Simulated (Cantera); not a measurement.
Cantera with NASA thermochemical tables; ideal gases at 1 bar, condensed phases pure. Values are per mole of reaction as written; species without (g) are pure solids or liquids, kept so even where they would boil at 1 bar.

2 Al₂O₃ + 6 Cl₂(g) → 2 Al₂Cl₆(g) + 3 O₂(g), with ΔH° = 760.0 kJ and ΔS° = 125.4 J/K at 300 K.

Task: How far is the shortcut ΔG° ≈ ΔH°(300 K) − T·ΔS°(300 K) from the full temperature-dependent value at 398, 448, 498, 548, 598, 648, 698, 748, 798 K?

Result: 
```csv
T (K),shortcut (kJ),full (kJ),difference (kJ),difference in log10 K
398,710.1,709.5,0.5,-0.07
448,703.8,702.7,1.0,-0.12
498,697.5,695.9,1.7,-0.17
548,691.2,688.9,2.3,-0.22
598,685.0,681.9,3.0,-0.26
648,678.7,675.0,3.7,-0.30
698,672.4,668.0,4.5,-0.33
748,666.2,661.0,5.2,-0.36
798,659.9,654.0,5.9,-0.39
```
The shortcut ignores the heat-capacity change of the reaction.
